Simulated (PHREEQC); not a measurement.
Part of a PHREEQC output (ion-association model, wateq4f.dat) (species under 1e-09 mol/kgw left out):

```
Initial solution 1.

-----------------------------Solution composition------------------------------

	Elements           Molality       Moles

	Cl                3.600e-02   3.600e-02
	Cu(2)             6.100e-03   6.100e-03
	Fe(3)             1.200e-02   1.200e-02
	N(5)              1.470e-02   1.470e-02

----------------------------Description of solution----------------------------

                                       pH  =   2.311      Charge balance
                                       pe  =   4.000
                        Activity of water  =   0.999
                 Ionic strength (mol/kgw)  =   8.487e-02
                       Mass of water (kg)  =   1.000e+00
                 Total alkalinity (eq/kg)  =  -2.650e-02
                       Temperature (°C)  =   5.00
                  Electrical balance (eq)  =   6.049e-12
 Percent error, 100*(Cat-|An|)/(Cat+|An|)  =   0.00
                               Iterations  =  11
                                  Total H  = 1.110216e+02
                                  Total O  = 5.555366e+01

----------------------------Distribution of species----------------------------

                                               Log       Log       Log    mole V
   Species          Molality    Activity  Molality  Activity     Gamma  cm³/mol

   H+              5.845e-03   4.887e-03    -2.233    -2.311    -0.078      0.00
   H2O             5.551e+01   9.988e-01     1.744    -0.001     0.000     18.02
Cl            3.600e-02
   Cl-             3.412e-02   2.668e-02    -1.467    -1.574    -0.107     (0)
   FeCl+2          1.444e-03   5.872e-04    -2.841    -3.231    -0.391     (0)
   FeCl2+          1.734e-04   1.381e-04    -3.761    -3.860    -0.099     (0)
   CuCl+           8.260e-05   6.495e-05    -4.083    -4.187    -0.104     (0)
   CuCl2           7.238e-07   7.381e-07    -6.140    -6.132     0.008     (0)
   FeCl3           3.613e-07   3.684e-07    -6.442    -6.434     0.008     (0)
Cu(2)         6.100e-03
   Cu+2            6.017e-03   2.584e-03    -2.221    -2.588    -0.367     (0)
   CuCl+           8.260e-05   6.495e-05    -4.083    -4.187    -0.104     (0)
   CuCl2           7.238e-07   7.381e-07    -6.140    -6.132     0.008     (0)
   CuOH+           6.715e-09   5.280e-09    -8.173    -8.277    -0.104     (0)
Fe(3)         1.200e-02
   Fe+3            7.194e-03   1.438e-03    -2.143    -2.842    -0.699     (0)
   FeCl+2          1.444e-03   5.872e-04    -2.841    -3.231    -0.391     (0)
   FeOH+2          1.320e-03   5.370e-04    -2.879    -3.270    -0.391     (0)
   Fe2(OH)2+4      7.200e-04   1.882e-05    -3.143    -4.725    -1.583     (0)
   FeCl2+          1.734e-04   1.381e-04    -3.761    -3.860    -0.099     (0)
   Fe3(OH)4+5      1.361e-04   4.581e-07    -3.866    -6.339    -2.473     (0)
   Fe(OH)2+        2.007e-05   1.611e-05    -4.698    -4.793    -0.095     (0)
   FeCl3           3.613e-07   3.684e-07    -6.442    -6.434     0.008     (0)
N(5)          1.470e-02
   NO3-            1.470e-02   1.136e-02    -1.833    -1.945    -0.112     (0)

------------------------------Saturation indices-------------------------------

  Phase               SI** log IAP   log K(278 K,   1 atm)

  Atacamite        -8.14      0.18    8.33  Cu2(OH)3Cl
  Cu(OH)2          -7.41      2.03    9.44  Cu(OH)2
  Cu2(OH)3NO3     -10.34     -0.19   10.15  Cu2(OH)3NO3
  Fe(OH)2.7Cl.3     5.96      2.92   -3.04  Fe(OH)2.7Cl0.3
  Fe(OH)3(a)       -0.80      4.09    4.89  Fe(OH)3
  Goethite          4.33      4.09   -0.24  FeOOH
  H2(g)           -12.62    -15.68   -3.06  H2
  H2O(g)           -2.07     -0.00    2.06  H2O
  Hematite         10.56      8.18   -2.38  Fe2O3
  Maghemite         1.79      8.18    6.39  Fe2O3
  Melanothallite  -10.11     -5.74    4.38  CuCl2
  O2(g)           -65.23    -67.94   -2.71  O2
  Tenorite         -6.39      2.03    8.42  CuO

**For a gas, SI = log10(fugacity). Fugacity = pressure * phi / 1 atm.
  For ideal gases, phi = 1.
```

Task: What share of the Fe does its main species hold, and what mean charge does dissolved Fe carry?

Result: Fe+3 holds 60 % of the Fe; over all its species the charge per Fe is 2.57.

Precipitation was switched off in this run. Examples of supersaturated solids here: Hematite (slow to form), Goethite (slow to form). Others may be too. At this temperature some constants are extrapolated from 25 °C, and those without enthalpy data are left unchanged. Rows of some solids may be left out of the saturation table. The pe isn't typed and stays at its default of 4, so the indices of metals, sulfur and redox gases mean little. Solids whose constants lack an enthalpy keep their 25 °C log K in the table.
